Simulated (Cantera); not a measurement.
Input: 1 mol Ti(OiPr)4, 6.1 mol N2, 21 mol H2, equilibrated at 0.133 bar.

Cantera equilibrium calculation (NASA polynomials, part measured and part estimated; ideal gas, pure solids and liquids). Candidate condensed phases: C, C6H6, C7H8, C8H18, H2O, Ti, TiC, TiN, TiO, TiO2, Ti2O3, Ti3O5, Ti4O7; 139 gas species. The feed counts by its element totals alone. TiN: taken at fixed stoichiometry. The numbers say what is thermodynamically allowed, not how fast it happens.

**Question.** At 1223 K, list the 5 most abundant gas species with their mole fractions, and the condensed phases.

**Answer.** H2 0.783, N2 0.126, CO 0.0896, CH4 0.00109, H2O 0.000188. Condensed: C(graphite) + TiN(s).
